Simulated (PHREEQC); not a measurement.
**Brackish or sea water (model solution)**

A made-up water analysis in mmol/kgw, 35 °C, pH 7.14:

| constituent | mmol/kgw |
|---|---|
| Na | 188 |
| K | 3.82 |
| Ca | 15.4 |
| Mg | 0.683 |
| Cl | 223 |
| S(6) | 2.84 |
| Alkalinity (meq/kgw) | 0.812 |
| Ba | 0.02 |

Valence states are taken as typed.

Computed with PHREEQC (Pitzer model, pitzer.dat).

The ionic strength comes out as 0.246 mol/kgw and the activity of water is 0.993. The specific conductance comes out as 27200 µS/cm, the density comes out as 1.003 g/cm³ and the osmotic coefficient is 0.912. The charge-balance error is -1.2 %.

```tsv
species	molality	activity	log γ
Cl-	0.223	0.156	-0.155
Na+	0.188	0.139	-0.132
Ca+2	0.0154	0.00431	-0.553
K+	0.00382	0.00273	-0.146
SO4-2	0.00284	0.000482	-0.771
HCO3-	0.000806	0.000627	-0.109
Mg+2	0.000683	0.000202	-0.529
CO2	8.80e-5	9.13e-5	0.016
Ba+2	2.00e-5	5.10e-6	-0.593
CO3-2	2.52e-6	4.73e-7	-0.726
```

No solid was allowed to form. Examples of supersaturated solids here: Barite. Others may be too.
